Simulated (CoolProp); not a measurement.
The fluid at 298.15 K and 7.92 MPa flows at 0.85 m/s in a round tube of 4.6 mm bore and 0.25 µm roughness, fully developed (64/Re and Nu = 3.66 if laminar; Colebrook and Gnielinski if turbulent). The same conditions are run with several fluids, on thermodynamics alone (safety and materials aside).

Model: reference Helmholtz-energy equation of state of each fluid (CHF3 (R23): Penoncello 2003; R125: Lemmon 2005; R141b: Lemmon 2006; R143a: Lemmon and Jacobsen 2000; R407C: Lemmon 2003), in CoolProp. Blends and air are pseudo-pure fits.

| fluid | Reynolds number | Darcy friction factor | pressure drop (Pa/m) | heat-transfer coefficient (W/(m² K)) | mass flow (kg/h) |
|---|---|---|---|---|---|
| CHF3 (R23) | … | 0.0212 | 1540 | … | 47.2 |
| R125 | 28600 | 0.0239 | 2370 | … | 64.2 |
| R141b | 11000 | 0.0302 | … | 1590 | 63.5 |
| R143a | 30400 | 0.0236 | 1820 | 2290 | 50.0 |
| R407C | 26700 | 0.0243 | 2250 | … | … |

Task: Some entries are withheld; supply them.

Result: 
- CHF3 (R23), Reynolds number: 48800
- CHF3 (R23), heat-transfer coefficient (W/(m² K)): 2840
- R125, heat-transfer coefficient (W/(m² K)): 2120
- R141b, pressure drop (Pa/m): 2960
- R407C, heat-transfer coefficient (W/(m² K)): 2510
- R407C, mass flow (kg/h): 60.0

Transport values come from each fluid's own correlations; those of R141b, R143a are estimates that may be off by 10 % or more.
